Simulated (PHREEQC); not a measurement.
A made-up water analysis in mmol/kgw, 70 °C, pH 6.22, pe 1.6:

```tsv
constituent	mmol/kgw
Na	0.442
K	0.162
Ca	0.516
Mg	0.00953
Cl	0.531
S(6)	0.174
Alkalinity (meq/kgw)	0.824
Li	0.000494
Sr	0.00659
Si	0.00247
Br	0.031
Ba	0.02
Mn(2)	0.0222
```

Valence states are taken as typed.

All values are PHREEQC results (ion-association model, phreeqc.dat), not measurements.

This is a speciation only: nothing precipitates in the calculation.

**Question.** What specific conductance, charge-balance error does the model give?

**Answer.** specific conductance 425 µS/cm; charge-balance error 0.6 %.

**Question.** In which forms is Ca present?

**Answer.** Ca+2 97 %, CaSO4 2.3 %, CaHCO3+ 1.1 % of the Ca.

Examples of supersaturated solids here: Barite. Others may be too. Complexes and solids missing from the database can't appear. Constants without temperature data keep their 25 °C values here.
